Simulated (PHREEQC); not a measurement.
Dissolve 1.8 mol NaCl and 0.2 mol MgSO4 per kg of water at 20 °C. Closed to the air; pH follows from the charge balance.

Computed with PHREEQC (Pitzer model, pitzer.dat).

Give the saturation index SI = log(IAP/K) of Halite (NaCl), Brucite (Mg(OH)2), Hexahydrite (MgSO4:6H2O), Mirabilite (Na2SO4:10H2O), Epsomite (MgSO4:7H2O), Thenardite (Na2SO4), Bischofite (MgCl2:6H2O), before anything precipitates. Which could form?

Halite -1.43; Brucite -5.37; Hexahydrite -2.04; Mirabilite -0.85; Epsomite -1.74; Thenardite -1.73; Bischofite -5.95. All of them are undersaturated.

A positive SI says that a solid can form, not how fast.
